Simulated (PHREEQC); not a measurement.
PHREEQC input (ion-association model, wateq4f.dat):

```
SOLUTION_MASTER_SPECIES
  Tma  Tma+  0  Tma  74.145  # tetramethylammonium, taken as a free cation
SOLUTION_SPECIES
  Tma+ = Tma+
    -log_k 0
    -gamma 4.0 0
SOLUTION 1
  temp 25
  units mmol/kgw
  pH 7 charge
  F 16.92
  Tma 0.24
  Si 0.28
END
```

Output (species under 1e-08 mol/kgw left out):

```
Initial solution 1.

-----------------------------Solution composition------------------------------

	Elements           Molality       Moles

	F                 1.692e-02   1.692e-02
	Si                2.800e-04   2.800e-04
	Tma               2.400e-04   2.400e-04

----------------------------Description of solution----------------------------

                                       pH  =   2.523      Charge balance
                                       pe  =   4.000
                        Activity of water  =   1.000
                 Ionic strength (mol/kgw)  =   3.709e-03
                       Mass of water (kg)  =   1.000e+00
                 Total alkalinity (eq/kg)  =  -1.668e-02
                       Temperature (°C)  =  25.00
                  Electrical balance (eq)  =  -4.704e-16
 Percent error, 100*(Cat-|An|)/(Cat+|An|)  =  -0.00
                               Iterations  =  15
                                  Total H  = 1.110280e+02
                                  Total O  = 5.550622e+01

----------------------------Distribution of species----------------------------

                                               Log       Log       Log    mole V
   Species          Molality    Activity  Molality  Activity     Gamma  cm³/mol

   H+              3.189e-03   3.001e-03    -2.496    -2.523    -0.026      0.00
   H2O             5.551e+01   9.997e-01     1.744    -0.000     0.000     18.07
F             1.692e-02
   HF              1.155e-02   1.156e-02    -1.937    -1.937     0.000     (0)
   F-              2.747e-03   2.569e-03    -2.561    -2.590    -0.029     (0)
   H2F2            3.481e-04   3.484e-04    -3.458    -3.458     0.000     (0)
   SiF6-2          2.800e-04   2.159e-04    -3.553    -3.666    -0.113     (0)
   HF2-            1.219e-04   1.140e-04    -3.914    -3.943    -0.029     (0)
Si            2.800e-04
   SiF6-2          2.800e-04   2.159e-04    -3.553    -3.666    -0.113     (0)
Tma           2.400e-04
   Tma+            2.400e-04   2.246e-04    -3.620    -3.649    -0.029     (0)

------------------------------Saturation indices-------------------------------

  Phase               SI** log IAP   log K(298 K,   1 atm)

  Chalcedony       -4.66     -8.21   -3.55  SiO2
  Cristobalite     -4.63     -8.21   -3.59  SiO2
  H2(g)           -13.05    -16.20   -3.15  H2
  H2O(g)           -1.51     -0.00    1.51  H2O
  O2(g)           -57.10    -59.99   -2.89  O2
  Quartz           -4.23     -8.21   -3.98  SiO2
  Silicagel        -5.20     -8.21   -3.02  SiO2
  SiO2(a)          -5.50     -8.21   -2.71  SiO2

**For a gas, SI = log10(fugacity). Fugacity = pressure * phi / 1 atm.
  For ideal gases, phi = 1.
```

This is a speciation only: nothing precipitates in the calculation. Species that the database lacks are ignored. (CH3)4N+ isn't in the database: it is added as a free cation with an ion size of 4 Å. SiF6-2 is the database's only silicon fluoride. Rows of some solids may be left out of the saturation table. The pe isn't typed and stays at its default of 4, so the indices of metals, sulfur and redox gases mean little.
